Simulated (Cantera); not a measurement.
An adiabatic, constant-pressure homogeneous reactor starts with C₂H₄ : O₂ : N₂ = 1 : 3 : 11.3 (molar parts), at 1500 K and 330 Torr. Integrator tolerance rtol = 1e-08.

Computed with Cantera and GRI-Mech 3.0 (53 species, 325 reactions). GRI-Mech 3.0 was tuned for natural gas; its chemistry of ethylene as a main component is partial and can be far from experiment.

Q: What does this change do: initial temperature 1500 to 1375 K?

A: 
```json
[
 {"quantity": "time of steepest temperature rise", "before": "75.2 µs", "after": "0.132 ms"},
 {"quantity": "temperature at 0.200 s", "before": "2746 K", "after": "2708 K"},
 {"quantity": "equilibrium temperature", "before": "2746 K", "after": "2708 K"},
 {"quantity": "x(C₂H₄) at 0.200 s", "before": "<1e-12 (gas-phase equilibrium <1e-12)", "after": "<1e-12 (gas-phase equilibrium <1e-12)"},
 {"quantity": "x(O₂) at 0.200 s", "before": "0.0268 (gas-phase equilibrium 0.0268)", "after": "0.0254 (gas-phase equilibrium 0.0254)"},
 {"quantity": "x(H₂O) at 0.200 s", "before": "0.0915 (gas-phase equilibrium 0.0915)", "after": "0.0954 (gas-phase equilibrium 0.0954)"},
 {"quantity": "x(NO) at 0.200 s", "before": "0.0114 (gas-phase equilibrium 0.0114)", "after": "0.0105 (gas-phase equilibrium 0.0105)"},
 {"quantity": "x(N₂O) at 0.200 s", "before": "3.95e-7 (gas-phase equilibrium 3.95e-7)", "after": "3.66e-7 (gas-phase equilibrium 3.66e-7)"},
 {"quantity": "x(CH₂CO) at 0.200 s", "before": "<1e-12 (gas-phase equilibrium <1e-12)", "after": "<1e-12 (gas-phase equilibrium <1e-12)"}
]
```
